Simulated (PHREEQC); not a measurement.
Predominance of As at 25 °C: total As 4e-08 mol/kgw, in an inert sodium salt; pH is set by adding NaOH or an inert acid, and the ionic strength runs from 0.10 to 0.24 mol/kgw over the map. No CO2 enters from the air. The second axis is pe, inside the stability field of water, with full redox equilibrium. Only these solids could form: Arsenolite, As_native.  Each point names the form that holds most of the As.

Computed with PHREEQC (ion-association model, wateq4f.dat).

### Question
Which form predominates at each of these points? (1) pH 3, pe 3.5 (Eh 0.21 V); (2) pH 9, pe 6.5 (Eh 0.38 V); (3) pH 13, pe 6.5 (Eh 0.38 V).

### Answer
(1) H3AsO3 (aq); (2) HAsO4-2; (3) AsO4-3.

Phases and species missing from the database can't appear, and slow reactions may keep a real system off this map.
